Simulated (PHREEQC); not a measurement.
Predominance of Cu at 25 °C: total Cu 0.001 mol/kgw, S(6) 0.016, in an inert sodium salt; pH is set by adding NaOH or an inert acid, and the ionic strength runs from 0.052 to 0.20 mol/kgw over the map. No CO2 enters from the air. The second axis is pe, inside the stability field of water, with full redox equilibrium. Solids allowed: Tenorite, Brochantite, Antlerite, Covellite, Chalcanthite, CuMetal, Cuprite, Chalcocite. Others were left out.  Each point names the form that holds most of the Cu.

Equilibrium calculation in PHREEQC: ion-association model, wateq4f.dat.

**Question.** Which form predominates at each of these points? (1) pH 1, pe 17 (Eh 1.01 V); (2) pH 1, pe 18 (Eh 1.06 V); (3) pH 11, pe -9 (Eh -0.53 V); (4) pH 12, pe -3 (Eh -0.18 V); (5) pH 1, pe 3 (Eh 0.18 V); (6) pH 8, pe 8 (Eh 0.47 V); (7) pH 1, pe 0 (Eh 0.00 V).

**Answer.** (1) Cu+2; (2) Cu+2; (3) Chalcocite (solid); (4) Cuprite (solid); (5) Covellite (solid); (6) Tenorite (solid); (7) Chalcocite (solid).

Phases and species missing from the database can't appear, and slow reactions may keep a real system off this map.
